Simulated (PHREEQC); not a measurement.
Part of a PHREEQC output (ion-association model, phreeqc.dat) (species under 1e-09 mol/kgw left out):

```
Initial solution 1.

-----------------------------Solution composition------------------------------

	Elements           Molality       Moles

	B                 7.900e-05   7.900e-05
	S(6)              1.800e-02   1.800e-02
	Si                6.500e-06   6.500e-06

----------------------------Description of solution----------------------------

                                       pH  =   1.650      Charge balance
                                       pe  =   4.000
    Specific Conductance (µS/cm,  25°C)  = 9432
                        Density (g/cm³)  =   0.99828
                               Volume (L)  =   1.00350
                        Activity of water  =   0.999
                 Ionic strength (mol/kgw)  =   3.347e-02
                       Mass of water (kg)  =   1.000e+00
                 Total alkalinity (eq/kg)  =  -3.600e-02
                       Temperature (°C)  =  25.00
                  Electrical balance (eq)  =   1.442e-14
 Percent error, 100*(Cat-|An|)/(Cat+|An|)  =   0.00
                               Iterations  =   9
                                  Total H  = 1.110487e+02
                                  Total O  = 5.557848e+01

----------------------------Distribution of species----------------------------

                                               Log       Log       Log    mole V
   Species          Molality    Activity  Molality  Activity     Gamma  cm³/mol

   H+              2.573e-02   2.238e-02    -1.590    -1.650    -0.061      0.00
   H2O             5.551e+01   9.993e-01     1.744    -0.000     0.000     18.07
B             7.900e-05
   H3BO3           7.900e-05   7.961e-05    -4.102    -4.099     0.003     39.23
S(6)          1.800e-02
   HSO4-           1.027e-02   8.664e-03    -1.989    -2.062    -0.074     40.42
   SO4-2           7.733e-03   3.981e-03    -2.112    -2.400    -0.288     15.08
Si            6.500e-06
   H4SiO4          6.500e-06   6.550e-06    -5.187    -5.184     0.003     52.08

------------------------------Saturation indices-------------------------------

  Phase               SI** log IAP   log K(298 K,   1 atm)

  Chalcedony       -1.63     -5.18   -3.55  SiO2
  H2(g)           -11.35    -14.45   -3.10  H2
  H2O(g)           -1.50     -0.00    1.50  H2O
  O2(g)           -60.59    -63.48   -2.89  O2
  Quartz           -1.20     -5.18   -3.98  SiO2
  SiO2(a)          -2.47     -5.18   -2.71  SiO2

**For a gas, SI = log10(fugacity). Fugacity = pressure * phi / 1 atm.
  For ideal gases, phi = 1.
```

Q: What share of the S does its main species hold, and what mean charge does dissolved S carry?

A: HSO4- holds 57 % of the S; over all its species the charge per S is -1.43.

Precipitation was switched off in this run. Complexes and solids missing from the database can't appear. Rows of some solids may be left out of the saturation table. The pe isn't typed and stays at its default of 4, so the indices of metals, sulfur and redox gases mean little.
